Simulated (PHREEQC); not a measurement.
Part of a PHREEQC output (ion-association model, wateq4f.dat) (species under 1e-09 mol/kgw left out):

```
Initial solution 1.

-----------------------------Solution composition------------------------------

	Elements           Molality       Moles

	Al                2.000e-03   2.000e-03
	C(4)              6.100e-04   6.100e-04
	Cl                4.400e-02   4.400e-02
	Na                1.346e-01   1.346e-01
	Ni                2.200e-02   2.200e-02
	S(6)              7.000e-02   7.000e-02

----------------------------Description of solution----------------------------

                                       pH  =   4.478      Charge balance
                                       pe  =   4.000
                        Activity of water  =   0.996
                 Ionic strength (mol/kgw)  =   2.097e-01
                       Mass of water (kg)  =   1.000e+00
                 Total alkalinity (eq/kg)  =   6.100e-04
                       Total CO2 (mol/kg)  =   6.100e-04
                       Temperature (°C)  =  70.00
                  Electrical balance (eq)  =  -3.525e-15
 Percent error, 100*(Cat-|An|)/(Cat+|An|)  =  -0.00
                               Iterations  =  11
                                  Total H  = 1.110135e+02
                                  Total O  = 5.578826e+01

----------------------------Distribution of species----------------------------

                                               Log       Log       Log    mole V
   Species          Molality    Activity  Molality  Activity     Gamma  cm³/mol

   H+              4.258e-05   3.328e-05    -4.371    -4.478    -0.107      0.00
   OH-             6.761e-09   4.612e-09    -8.170    -8.336    -0.166     (0)
   H2O             5.551e+01   9.957e-01     1.744    -0.002     0.000     18.43
Al            2.000e-03
   AlSO4+          9.687e-04   6.843e-04    -3.014    -3.165    -0.151     (0)
   Al(SO4)2-       4.560e-04   3.222e-04    -3.341    -3.492    -0.151     (0)
   Al(OH)2+        3.013e-04   2.185e-04    -3.521    -3.661    -0.140     (0)
   AlOH+2          1.643e-04   4.544e-05    -3.784    -4.343    -0.558     (0)
   Al+3            9.662e-05   1.050e-05    -4.015    -4.979    -0.964     (0)
   Al(OH)3         1.049e-05   1.101e-05    -4.979    -4.958     0.021     (0)
   Al(OH)4-        2.606e-06   1.841e-06    -5.584    -5.735    -0.151     (0)
   AlHSO4+2        1.368e-08   3.760e-09    -7.864    -8.425    -0.561     (0)
C(4)          6.100e-04
   CO2             5.910e-04   6.203e-04    -3.228    -3.207     0.021     (0)
   HCO3-           1.258e-05   9.123e-06    -4.900    -5.040    -0.140     (0)
   NiHCO3+         5.477e-06   3.966e-06    -5.261    -5.402    -0.140     (0)
   NiCO3           4.541e-07   4.766e-07    -6.343    -6.322     0.021     (0)
   NaHCO3          4.393e-07   4.610e-07    -6.357    -6.336     0.021     (0)
Cl            4.400e-02
   Cl-             4.362e-02   2.998e-02    -1.360    -1.523    -0.163     (0)
   NiCl+           3.275e-04   2.371e-04    -3.485    -3.625    -0.140     (0)
   NiCl2           2.459e-05   2.581e-05    -4.609    -4.588     0.021     (0)
Na            1.346e-01
   Na+             1.247e-01   8.986e-02    -0.904    -1.046    -0.142     (0)
   NaSO4-          9.880e-03   7.165e-03    -2.005    -2.145    -0.140     (0)
   NaHCO3          4.393e-07   4.610e-07    -6.357    -6.336     0.021     (0)
Ni            2.200e-02
   Ni+2            1.145e-02   3.149e-03    -1.941    -2.502    -0.561     (0)
   NiSO4           1.017e-02   1.067e-02    -1.993    -1.972     0.021     (0)
   NiCl+           3.275e-04   2.371e-04    -3.485    -3.625    -0.140     (0)
   NiCl2           2.459e-05   2.581e-05    -4.609    -4.588     0.021     (0)
   Ni(SO4)2-2      1.849e-05   5.084e-06    -4.733    -5.294    -0.561     (0)
   NiHCO3+         5.477e-06   3.966e-06    -5.261    -5.402    -0.140     (0)
   NiCO3           4.541e-07   4.766e-07    -6.343    -6.322     0.021     (0)
   NiOH+           2.807e-07   2.032e-07    -6.552    -6.692    -0.140     (0)
S(6)          7.000e-02
   SO4-2           4.786e-02   1.242e-02    -1.320    -1.906    -0.586     (0)
   NiSO4           1.017e-02   1.067e-02    -1.993    -1.972     0.021     (0)
   NaSO4-          9.880e-03   7.165e-03    -2.005    -2.145    -0.140     (0)
   AlSO4+          9.687e-04   6.843e-04    -3.014    -3.165    -0.151     (0)
   Al(SO4)2-       4.560e-04   3.222e-04    -3.341    -3.492    -0.151     (0)
   HSO4-           1.758e-04   1.242e-04    -3.755    -3.906    -0.151     (0)
   Ni(SO4)2-2      1.849e-05   5.084e-06    -4.733    -5.294    -0.561     (0)
   AlHSO4+2        1.368e-08   3.760e-09    -7.864    -8.425    -0.561     (0)

------------------------------Saturation indices-------------------------------

  Phase               SI** log IAP   log K(343 K,   1 atm)

  Al(OH)3(a)        0.20      8.45    8.25  Al(OH)3
  Basaluminite      0.24     22.94   22.70  Al4(OH)10SO4
  Boehmite          2.58      8.45    5.88  AlOOH
  Bunsenite        -3.70      6.45   10.15  NiO
  CO2(g)           -1.36     -3.21   -1.85  CO2
  Diaspore          3.94      8.45    4.51  AlOOH
  Gibbsite          2.53      8.45    5.92  Al(OH)3
  H2(g)           -16.96    -20.27   -3.32  H2
  H2O(g)           -0.50     -0.00    0.50  H2O
  Halite           -4.24     -2.57    1.67  NaCl
  Jurbanite         0.82     -2.41   -3.23  AlOHSO4
  Mirabilite       -4.73     -4.02    0.71  Na2SO4:10H2O
  Morenosite       -2.34     -4.42   -2.08  NiSO4:7H2O
  Nahcolite        -5.90     -6.09   -0.19  NaHCO3
  Natron          -13.00    -12.80    0.20  Na2CO3:10H2O
  Ni(OH)2          -7.28      6.45   13.73  Ni(OH)2
  Ni4(OH)6SO4     -17.06     14.94   32.00  Ni4(OH)6SO4
  O2(g)           -36.13    -39.22   -3.09  O2
  Retgersite       -2.48     -4.42   -1.93  NiSO4:6H2O
  Thenardite       -3.76     -4.00   -0.23  Na2SO4
  Thermonatrite   -12.64    -12.78   -0.14  Na2CO3:H2O
  Trona           -16.35    -18.87   -2.53  NaHCO3:Na2CO3:2H2O

**For a gas, SI = log10(fugacity). Fugacity = pressure * phi / 1 atm.
  For ideal gases, phi = 1.
```

Problem. What share of the Al does its main species hold, and what mean charge does dissolved Al carry?

Solution. AlSO4+ holds 48 % of the Al; over all its species the charge per Al is 0.71.

Precipitation was switched off in this run. Examples of supersaturated solids here: Al(OH)3(a), Boehmite (slow to form). Others may be too. Constants without temperature data keep their 25 °C values here. Rows of some solids may be left out of the saturation table. The pe isn't typed and stays at its default of 4, so the indices of metals, sulfur and redox gases mean little. Solids whose constants lack an enthalpy keep their 25 °C log K in the table.
